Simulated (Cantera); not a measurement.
An isothermal, constant-pressure homogeneous reactor starts with C2H6 : O2 : N2 = 0.0031 : 0.002 : 1 (molar parts), equivalence ratio 5.4, at 1498 K and 240000 Pa.

Computed with Cantera and GRI-Mech 3.0 (53 species, 325 reactions). GRI-Mech 3.0 stops at C3 and has no aromatics, soot or wall deposition, so with more carbon than oxygen in the feed, carbon stays in small species such as C2H2 where larger ones or solid carbon would form.

x: mole fraction; the columns are a selection and need not sum to one.

```
t (s)       x C2H6      x O2     x CO2      x H     x HO2
--------  --------  --------  --------  -------  --------
0.000600  0.000137   0.00139   3.15e-5        ?   7.43e-7
0.00126    1.71e-5  0.000873   6.86e-5        ?   3.65e-7
0.00263    8.92e-6  0.000514   9.57e-5        ?   1.74e-7
0.00552    4.99e-6  0.000292  0.000112        ?   8.28e-8
0.0116     2.60e-6  0.000157  0.000122        ?   3.66e-8
0.0242     1.22e-6   7.87e-5  0.000130        ?   1.44e-8
0.0508     5.32e-7   3.56e-5  0.000136        ?   4.90e-9
0.106      2.55e-7   1.33e-5  0.000142        ?   1.41e-9
0.223      1.62e-7   3.12e-6  0.000149  8.17e-7  2.81e-10
0.467      1.33e-7   2.27e-7  0.000161  7.64e-7  1.96e-11
0.978      1.17e-7   1.05e-9  0.000180  7.69e-7    <1e-12
2.05       9.45e-8    <1e-12  0.000206  7.83e-7    <1e-12
4.30       6.83e-8    <1e-12  0.000225  8.05e-7    <1e-12
9.00       4.59e-8    <1e-12  0.000224  8.32e-7    <1e-12
```

Problem. Complete the blanks.

Solution. 
- 0.000600, x H: 3.13e-5
- 0.00126, x H: 2.35e-5
- 0.00263, x H: 1.40e-5
- 0.00552, x H: 8.07e-6
- 0.0116, x H: 4.66e-6
- 0.0242, x H: 2.70e-6
- 0.0508, x H: 1.59e-6
- 0.106, x H: 1.04e-6
